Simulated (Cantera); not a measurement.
A Cantera script and what it prints.

```python
import numpy as np
import cantera as ct

gas_names = """
    H ZrO2 H2O2
""".split()
cond_names = """
    Zr(a) Zr(b) Zr(L)
""".split()


# ... load() reads the species with a 1 bar reference pressure and builds the phases ...
species = {s.name: s for s in load("nasa_gas.yaml", gas_names) + load("nasa_condensed.yaml", cond_names)}
# Each term lists the table entries of one substance; the one whose range holds T is used.
reactions = {
    '2 H(g) + ZrO2(g) = H2O2(g) + Zr':
        [(-2, ['H']), (-1, ['ZrO2']), (1, ['H2O2']), (1, ['Zr(a)', 'Zr(b)', 'Zr(L)'])],
}


def pick(names, T):
    return next(species[n] for n in names if species[n].thermo.min_temp <= T <= species[n].thermo.max_temp)


results = []
for label, terms in reactions.items():
    print(label)
    print("     T/K   dH/kJ  dS/(J/K)   dG/kJ   log10 K")
    for T in [300, 1748, 1823, 1898, 1973, 2048, 2123, 2198, 2273]:
        used = [(nu, pick(names, T)) for nu, names in terms]
        dH = sum(nu * s.thermo.h(T) for nu, s in used) / 1e6
        dS = sum(nu * s.thermo.s(T) for nu, s in used) / 1e3
        dG = dH - T * dS / 1e3
        logK = -dG * 1e6 / (ct.gas_constant * T * np.log(10))
        results.append((label, T, dH, dS, dG, logK, [s.name for _, s in used]))
        print(f"{T:8g} {dH:8.1f} {dS:8.1f} {dG:8.1f} {logK:8.2f}")
```

It prints:

```
2 H(g) + ZrO2(g) = H2O2(g) + Zr
     T/K   dH/kJ  dS/(J/K)   dG/kJ   log10 K
     300   -286.2   -229.9   -217.2    37.81
    1748   -291.7   -244.4    135.5    -4.05
    1823   -291.3   -244.2    153.8    -4.41
    1898   -290.8   -243.9    172.1    -4.74
    1973   -290.3   -243.6    190.4    -5.04
    2048   -289.6   -243.3    208.6    -5.32
    2123   -288.8   -242.9    226.9    -5.58
    2198   -266.5   -232.4    244.3    -5.81
    2273   -265.2   -231.8    261.7    -6.01
```

Cantera with NASA thermochemical tables; ideal gases at 1 bar, condensed phases pure. Condensed species are held in their standard states even where they would react or evaporate.
